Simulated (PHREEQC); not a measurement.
PHREEQC input (ion-association model, phreeqc.dat):

```
SOLUTION 1
  temp 35
  units mol/kgw
  pH 7 charge
  F 0.643956
  N(-3) 0.2159
  Si 0.106
  B 3.9e-05
  S(6) 0.042
END
```

Output:

```
Initial solution 1.

-----------------------------Solution composition------------------------------

	Elements           Molality       Moles

	B                 3.900e-05   3.900e-05
	F                 6.440e-01   6.440e-01
	N(-3)             2.159e-01   2.159e-01
	S(6)              4.200e-02   4.200e-02
	Si                1.060e-01   1.060e-01

----------------------------Description of solution----------------------------

                                       pH  =   1.356      Charge balance
                                       pe  =   4.000
    Specific Conductance (µS/cm,  35°C)  = 34619
                        Density (g/cm³)  =   1.00688
                               Volume (L)  =   1.01628
                        Activity of water  =   0.993
                 Ionic strength (mol/kgw)  =   3.850e-01
                       Mass of water (kg)  =   1.000e+00
                 Total alkalinity (eq/kg)  =  -5.121e-01
                       Temperature (°C)  =  35.00
                  Electrical balance (eq)  =  -1.935e-14
 Percent error, 100*(Cat-|An|)/(Cat+|An|)  =  -0.00
                               Iterations  =   9
                                  Total H  = 1.119691e+02
                                  Total O  = 5.567676e+01

----------------------------Distribution of species----------------------------

                                               Log       Log       Log    mole V
   Species          Molality    Activity  Molality  Activity     Gamma  cm³/mol

   H+              5.718e-02   4.405e-02    -1.243    -1.356    -0.113      0.00
   OH-             7.260e-13   4.713e-13   -12.139   -12.327    -0.188     -2.82
   H2O             5.551e+01   9.928e-01     1.744    -0.003     0.000     18.12
B             3.900e-05
   BF4-            3.496e-05   2.540e-05    -4.456    -4.595    -0.139     (0)
   H3BO3           2.588e-06   2.828e-06    -5.587    -5.548     0.039     39.90
   BF3OH-          1.253e-06   9.104e-07    -5.902    -6.041    -0.139     (0)
   BF2(OH)2-       1.967e-07   1.429e-07    -6.706    -6.845    -0.139     (0)
   BF(OH)3-        2.681e-10   1.948e-10    -9.572    -9.710    -0.139     (0)
   H2BO3-          6.069e-14   4.409e-14   -13.217   -13.356    -0.139     (0)
F             6.440e-01
   SiF6-2          1.054e-01   2.433e-02    -0.977    -1.614    -0.637     45.43
   HF              1.135e-02   1.241e-02    -1.945    -1.906     0.039     12.90
   F-              2.408e-04   1.563e-04    -3.618    -3.806    -0.188     -0.69
   BF4-            3.496e-05   2.540e-05    -4.456    -4.595    -0.139     (0)
   HF2-            1.094e-05   7.945e-06    -4.961    -5.100    -0.139     23.01
   BF3OH-          1.253e-06   9.104e-07    -5.902    -6.041    -0.139     (0)
   BF2(OH)2-       1.967e-07   1.429e-07    -6.706    -6.845    -0.139     (0)
   BF(OH)3-        2.681e-10   1.948e-10    -9.572    -9.710    -0.139     (0)
H(0)          2.283e-14
   H2              1.142e-14   1.247e-14   -13.943   -13.904     0.039     28.60
N(-3)         2.159e-01
   NH4+            2.092e-01   1.281e-01    -0.680    -0.893    -0.213     18.57
   NH4SO4-         6.739e-03   4.895e-03    -2.171    -2.310    -0.139     41.23
   NH3             3.000e-09   3.279e-09    -8.523    -8.484     0.039     24.72
O(0)          0.000e+00
   O2              0.000e+00   0.000e+00   -61.494   -61.456     0.039     31.10
S(6)          4.200e-02
   HSO4-           2.194e-02   1.594e-02    -1.659    -1.798    -0.139     41.38
   SO4-2           1.332e-02   2.967e-03    -1.876    -2.528    -0.652     17.92
   NH4SO4-         6.739e-03   4.895e-03    -2.171    -2.310    -0.139     41.23
Si            1.060e-01
   SiF6-2          1.054e-01   2.433e-02    -0.977    -1.614    -0.637     45.43
   H4SiO4          6.341e-04   6.929e-04    -3.198    -3.159     0.039     51.34
   H3SiO4-         4.833e-12   3.215e-12   -11.316   -11.493    -0.177     28.73
   H2SiO4-2        3.752e-23   9.170e-24   -22.426   -23.038    -0.612     (0)

------------------------------Saturation indices-------------------------------

  Phase               SI** log IAP   log K(308 K,   1 atm)

  Chalcedony        0.29     -3.15   -3.44  SiO2
  H2(g)           -10.78    -13.90   -3.12  H2
  H2O(g)           -1.26     -0.00    1.26  H2O
  NH3(g)          -10.08     -8.48    1.60  NH3
  O2(g)           -58.50    -61.46   -2.96  O2
  Quartz            0.68     -3.15   -3.84  SiO2
  SiO2(a)          -0.52     -3.15   -2.63  SiO2

**For a gas, SI = log10(fugacity). Fugacity = pressure * phi / 1 atm.
  For ideal gases, phi = 1.
```

No solid was allowed to form. Saturation is exceeded, for instance for Quartz (slow to form), Chalcedony (slow to form); the values hold only as long as no solid forms. SiF6-2 is the database's only silicon fluoride. Real BF4- forms and hydrolyses slowly; the run takes it at equilibrium. Rows of some solids may be left out of the saturation table. The pe isn't typed and stays at its default of 4, so the indices of metals, sulfur and redox gases mean little. The printed conductance leaves out ions that have no diffusion coefficient in the database. Solids whose constants lack an enthalpy keep their 25 °C log K in the table.
